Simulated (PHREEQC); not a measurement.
Part of a PHREEQC output (ion-association model, wateq4f.dat) (species under 1e-09 mol/kgw left out):

```
Initial solution 1.

-----------------------------Solution composition------------------------------

	Elements           Molality       Moles

	Cl                2.400e-03   2.400e-03
	Cu(2)             1.200e-03   1.200e-03
	S(6)              2.458e-03   2.458e-03
	Zn                5.800e-05   5.800e-05

----------------------------Description of solution----------------------------

                                       pH  =   2.405      Charge balance
                                       pe  =   4.000
                        Activity of water  =   1.000
                 Ionic strength (mol/kgw)  =   9.290e-03
                       Mass of water (kg)  =   1.000e+00
                 Total alkalinity (eq/kg)  =  -4.800e-03
                       Temperature (°C)  =  25.00
                  Electrical balance (eq)  =   8.690e-17
 Percent error, 100*(Cat-|An|)/(Cat+|An|)  =   0.00
                               Iterations  =  10
                                  Total H  = 1.110172e+02
                                  Total O  = 5.551605e+01

----------------------------Distribution of species----------------------------

                                               Log       Log       Log    mole V
   Species          Molality    Activity  Molality  Activity     Gamma  cm³/mol

   H+              4.294e-03   3.932e-03    -2.367    -2.405    -0.038      0.00
   H2O             5.551e+01   9.998e-01     1.744    -0.000     0.000     18.07
Cl            2.400e-03
   Cl-             2.395e-03   2.164e-03    -2.621    -2.665    -0.044     (0)
   CuCl+           4.510e-06   4.079e-06    -5.346    -5.389    -0.044     (0)
   ZnCl+           2.130e-07   1.926e-07    -6.672    -6.715    -0.044     (0)
   CuCl2           4.730e-09   4.740e-09    -8.325    -8.324     0.001     (0)
Cu(2)         1.200e-03
   Cu+2            1.025e-03   7.003e-04    -2.989    -3.155    -0.165     (0)
   CuSO4           1.709e-04   1.713e-04    -3.767    -3.766     0.001     (0)
   CuCl+           4.510e-06   4.079e-06    -5.346    -5.389    -0.044     (0)
   CuCl2           4.730e-09   4.740e-09    -8.325    -8.324     0.001     (0)
   CuOH+           1.969e-09   1.781e-09    -8.706    -8.749    -0.044     (0)
S(6)          2.458e-03
   SO4-2           1.772e-03   1.198e-03    -2.752    -2.922    -0.170     (0)
   HSO4-           5.056e-04   4.579e-04    -3.296    -3.339    -0.043     (0)
   CuSO4           1.709e-04   1.713e-04    -3.767    -3.766     0.001     (0)
   ZnSO4           9.266e-06   9.286e-06    -5.033    -5.032     0.001     (0)
   Zn(SO4)2-2      1.348e-07   9.039e-08    -6.870    -7.044    -0.174     (0)
Zn            5.800e-05
   Zn+2            4.839e-05   3.307e-05    -4.315    -4.481    -0.165     (0)
   ZnSO4           9.266e-06   9.286e-06    -5.033    -5.032     0.001     (0)
   ZnCl+           2.130e-07   1.926e-07    -6.672    -6.715    -0.044     (0)
   Zn(SO4)2-2      1.348e-07   9.039e-08    -6.870    -7.044    -0.174     (0)

------------------------------Saturation indices-------------------------------

  Phase               SI** log IAP   log K(298 K,   1 atm)

  Antlerite       -11.05     -2.76    8.29  Cu3(OH)4SO4
  Atacamite        -9.10     -1.76    7.34  Cu2(OH)3Cl
  Bianchite        -5.64     -7.40   -1.76  ZnSO4:6H2O
  Brochantite     -16.45     -1.11   15.34  Cu4(OH)6SO4
  Chalcanthite     -3.44     -6.08   -2.64  CuSO4:5H2O
  Cu(OH)2          -6.98      1.66    8.64  Cu(OH)2
  CuOCuSO4        -15.95     -4.42   11.53  CuO:CuSO4
  CuSO4            -9.09     -6.08    3.01  CuSO4
  Goslarite        -5.44     -7.40   -1.96  ZnSO4:7H2O
  H2(g)           -12.81    -15.96   -3.15  H2
  H2O(g)           -1.51     -0.00    1.51  H2O
  Langite         -17.90     -1.11   16.79  Cu4(OH)6SO4:H2O
  Melanothallite  -12.21     -8.48    3.73  CuCl2
  O2(g)           -57.57    -60.46   -2.89  O2
  Tenorite         -5.96      1.66    7.62  CuO
  Zincite(c)      -10.81      0.33   11.14  ZnO
  Zincosite       -10.41     -7.40    3.01  ZnSO4
  Zn(OH)2-a       -12.12      0.33   12.45  Zn(OH)2
  Zn(OH)2-b       -11.42      0.33   11.75  Zn(OH)2
  Zn(OH)2-c       -11.87      0.33   12.20  Zn(OH)2
  Zn(OH)2-e       -11.17      0.33   11.50  Zn(OH)2
  Zn(OH)2-g       -11.38      0.33   11.71  Zn(OH)2
  Zn2(OH)2SO4     -14.57     -7.07    7.50  Zn2(OH)2SO4
  Zn2(OH)3Cl      -19.61     -4.41   15.20  Zn2(OH)3Cl
  Zn3O(SO4)2      -33.49    -14.47   19.02  ZnO:2ZnSO4
  Zn4(OH)6SO4     -34.81     -6.41   28.40  Zn4(OH)6SO4
  Zn5(OH)8Cl2     -46.99     -8.49   38.50  Zn5(OH)8Cl2
  ZnCl2           -16.84     -9.81    7.03  ZnCl2
  ZnMetal         -38.24    -12.48   25.76  Zn
  ZnO(a)          -10.98      0.33   11.31  ZnO
  ZnSO4:H2O        -6.83     -7.40   -0.57  ZnSO4:H2O

**For a gas, SI = log10(fugacity). Fugacity = pressure * phi / 1 atm.
  For ideal gases, phi = 1.
```

**Question.** What share of the S does its main species hold, and what mean charge does dissolved S carry?

**Answer.** SO4-2 holds 72 % of the S; over all its species the charge per S is -1.65.

No solid was allowed to form. Rows of some solids may be left out of the saturation table. The pe isn't typed and stays at its default of 4, so the indices of metals, sulfur and redox gases mean little.
